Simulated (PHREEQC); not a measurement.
Part of a PHREEQC output (ion-association model, phreeqc.dat) (species under 1e-09 mol/kgw left out):

```
Initial solution 1.

-----------------------------Solution composition------------------------------

	Elements           Molality       Moles

	Ca                2.380e-03   2.380e-03
	Cl                3.116e-03   3.116e-03  Charge balance
	K                 4.010e-03   4.010e-03
	Li                5.270e-05   5.270e-05
	Mg                1.990e-03   1.990e-03
	Na                4.080e-03   4.080e-03
	S(6)              7.070e-03   7.070e-03

----------------------------Description of solution----------------------------

                                       pH  =   3.670
                                       pe  =   9.900
    Specific Conductance (µS/cm,  50°C)  = 2777
                        Density (g/cm³)  =   0.98906
                               Volume (L)  =   1.01226
                        Activity of water  =   1.000
                 Ionic strength (mol/kgw)  =   2.232e-02
                       Mass of water (kg)  =   1.000e+00
                 Total alkalinity (eq/kg)  =  -3.734e-04
                       Temperature (°C)  =  50.00
                  Electrical balance (eq)  =  -5.169e-16
 Percent error, 100*(Cat-|An|)/(Cat+|An|)  =  -0.00
                               Iterations  =   9
                                  Total H  = 1.110128e+02
                                  Total O  = 5.553450e+01

----------------------------Distribution of species----------------------------

                                               Log       Log       Log    mole V
   Species          Molality    Activity  Molality  Activity     Gamma  cm³/mol

   H+              2.428e-04   2.138e-04    -3.615    -3.670    -0.055      0.00
   H2O             5.551e+01   9.996e-01     1.744    -0.000     0.000     18.23
Ca            2.380e-03
   Ca+2            1.767e-03   9.884e-04    -2.753    -3.005    -0.252    -17.77
   CaSO4           6.120e-04   6.151e-04    -3.213    -3.211     0.002      8.19
   CaHSO4+         1.534e-06   1.318e-06    -5.814    -5.880    -0.066     (0)
Cl            3.116e-03
   Cl-             3.116e-03   2.669e-03    -2.506    -2.574    -0.067     18.37
K             4.010e-03
   K+              3.891e-03   3.329e-03    -2.410    -2.478    -0.068      9.70
   KSO4-           1.190e-04   1.030e-04    -3.924    -3.987    -0.063     34.47
Li            5.270e-05
   Li+             5.203e-05   4.516e-05    -4.284    -4.345    -0.062     -1.86
   LiSO4-          6.723e-07   5.802e-07    -6.172    -6.236    -0.064     (0)
Mg            1.990e-03
   Mg+2            1.167e-03   6.618e-04    -2.933    -3.179    -0.246    -22.35
   MgSO4           8.229e-04   8.272e-04    -3.085    -3.082     0.002      6.53
Na            4.080e-03
   Na+             4.012e-03   3.458e-03    -2.397    -2.461    -0.065     -0.36
   NaSO4-          6.825e-05   5.904e-05    -4.166    -4.229    -0.063     13.43
S(6)          7.070e-03
   SO4-2           5.317e-03   2.944e-03    -2.274    -2.531    -0.257     16.62
   MgSO4           8.229e-04   8.272e-04    -3.085    -3.082     0.002      6.53
   CaSO4           6.120e-04   6.151e-04    -3.213    -3.211     0.002      8.19
   HSO4-           1.291e-04   1.109e-04    -3.889    -3.955    -0.066     41.40
   KSO4-           1.190e-04   1.030e-04    -3.924    -3.987    -0.063     34.47
   NaSO4-          6.825e-05   5.904e-05    -4.166    -4.229    -0.063     13.43
   CaHSO4+         1.534e-06   1.318e-06    -5.814    -5.880    -0.066     (0)
   LiSO4-          6.723e-07   5.802e-07    -6.172    -6.236    -0.064     (0)

------------------------------Saturation indices-------------------------------

  Phase               SI** log IAP   log K(323 K,   1 atm)

  Gypsum           -0.92     -5.54   -4.62  CaSO4:2H2O
  H2(g)           -27.25    -30.39   -3.14  H2
  H2O(g)           -0.92     -0.00    0.92  H2O
  Halite           -6.62     -5.03    1.59  NaCl
  O2(g)           -21.13    -24.16   -3.03  O2
  Sylvite          -6.07     -5.05    1.02  KCl

**For a gas, SI = log10(fugacity). Fugacity = pressure * phi / 1 atm.
  For ideal gases, phi = 1.
```

Problem. What share of the Ca does its main species hold, and what mean charge does dissolved Ca carry?

Solution. Ca+2 holds 74 % of the Ca; over all its species the charge per Ca is 1.49.

Precipitation was switched off in this run. Away from 25 °C the constants follow the database's enthalpies or fits; those with neither stay at their 25 °C values. Rows of some solids may be left out of the saturation table. Solids whose constants lack an enthalpy keep their 25 °C log K in the table.
